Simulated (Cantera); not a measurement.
Charge: 1 mol Si3N4, 3.6 mol CO2, 4.5 mol N2, held at 1100 K and 590000 Pa.

Method: chemical equilibrium by Gibbs-energy minimisation in Cantera with the NASA 1993 tables (ideal gas, pure condensed phases). Candidate condensed phases: C, Si, SiC, SiO2, Si2N2O, Si3N4; 34 gas species. Kinetics and transport are ignored.

Base state: N2 0.852, CO 0.138, CO2 0.00987 (mole fractions); condensed: C(graphite) + SiO2(β-quartz).

Task: What changes in the equilibrium state with this change: Si3N4 replaced by SiC?

Result: 
| species | before | after |
|---|---|---|
| N2 | 0.852 | 0.504 |
| CO | 0.138 | 0.409 |
| CO2 | 0.00987 | 0.0870 |
| C(graphite), mol | 2.48 | 0.176 |
| SiO2(β-quartz), mol | 3.00 | 1.00 |

Task: What changes in the equilibrium state with this change: temperature from 1100 K to 1948 K?

Result: 
```tsv
species	before	after
N2	0.852	0.612
CO	0.138	0.386
SiO	<1e-9	0.00230
CO2	0.00987	0.000202
C(graphite), mol	2.48	0
SiO2(β-quartz), mol	3.00	0
SiO2(condensed), mol	0	1.39
Si2N2O(s), mol	0	0.793
```
Mutual solubility and eutectic melting of coexisting phases are not modelled. The tables hold silica as quartz up to 1696 K and as liquid above; real silica turns to tridymite and cristobalite and melts near 1996 K.
